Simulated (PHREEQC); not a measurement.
Part of a PHREEQC output (ion-association model, phreeqc.dat) (species under 1e-09 mol/kgw left out):

```
Initial solution 1.

-----------------------------Solution composition------------------------------

	Elements           Molality       Moles

	Cl                3.200e-03   3.200e-03
	Fe(2)             4.800e-04   4.800e-04
	Na                1.620e-03   1.620e-03
	S(6)              1.290e-03   1.290e-03

----------------------------Description of solution----------------------------

                                       pH  =   2.559      Charge balance
                                       pe  =   4.000
    Specific Conductance (µS/cm,  25°C)  = 1487
                        Density (g/cm³)  =   0.99728
                               Volume (L)  =   1.00304
                        Activity of water  =   1.000
                 Ionic strength (mol/kgw)  =   6.943e-03
                       Mass of water (kg)  =   1.000e+00
                 Total alkalinity (eq/kg)  =  -3.200e-03
                       Temperature (°C)  =  25.00
                  Electrical balance (eq)  =   2.182e-11
 Percent error, 100*(Cat-|An|)/(Cat+|An|)  =   0.00
                               Iterations  =   7
                                  Total H  = 1.110156e+02
                                  Total O  = 5.551138e+01

----------------------------Distribution of species----------------------------

                                               Log       Log       Log    mole V
   Species          Molality    Activity  Molality  Activity     Gamma  cm³/mol

   H+              2.986e-03   2.760e-03    -2.525    -2.559    -0.034      0.00
   H2O             5.551e+01   9.998e-01     1.744    -0.000     0.000     18.07
Cl            3.200e-03
   Cl-             3.199e-03   2.927e-03    -2.495    -2.534    -0.039     18.12
   FeCl+           1.379e-06   1.263e-06    -5.861    -5.899    -0.038     (0)
Fe(2)         4.800e-04
   Fe+2            4.374e-04   3.125e-04    -3.359    -3.505    -0.146    -21.98
   FeSO4           4.045e-05   4.051e-05    -4.393    -4.392     0.001     18.97
   FeCl+           1.379e-06   1.263e-06    -5.861    -5.899    -0.038     (0)
   FeHSO4+         8.025e-07   7.350e-07    -6.096    -6.134    -0.038     (0)
Na            1.620e-03
   Na+             1.614e-03   1.480e-03    -2.792    -2.830    -0.038     -1.40
   NaSO4-          5.889e-06   5.407e-06    -5.230    -5.267    -0.037     14.18
S(6)          1.290e-03
   SO4-2           1.029e-03   7.290e-04    -2.987    -3.137    -0.150     14.71
   HSO4-           2.136e-04   1.956e-04    -3.670    -3.709    -0.038     40.33
   FeSO4           4.045e-05   4.051e-05    -4.393    -4.392     0.001     18.97
   NaSO4-          5.889e-06   5.407e-06    -5.230    -5.267    -0.037     14.18
   FeHSO4+         8.025e-07   7.350e-07    -6.096    -6.134    -0.038     (0)

------------------------------Saturation indices-------------------------------

  Phase               SI** log IAP   log K(298 K,   1 atm)

  H2(g)           -13.17    -16.27   -3.10  H2
  H2O(g)           -1.50     -0.00    1.50  H2O
  Halite           -6.93     -5.36    1.57  NaCl
  Melanterite      -4.43     -6.64   -2.21  FeSO4:7H2O
  O2(g)           -56.95    -59.84   -2.89  O2

**For a gas, SI = log10(fugacity). Fugacity = pressure * phi / 1 atm.
  For ideal gases, phi = 1.
```

**Question.** What share of the Fe does its main species hold, and what mean charge does dissolved Fe carry?

**Answer.** Fe+2 holds 91 % of the Fe; over all its species the charge per Fe is 1.83.

Precipitation was switched off in this run. Rows of some solids may be left out of the saturation table. The pe isn't typed and stays at its default of 4, so the indices of metals, sulfur and redox gases mean little.
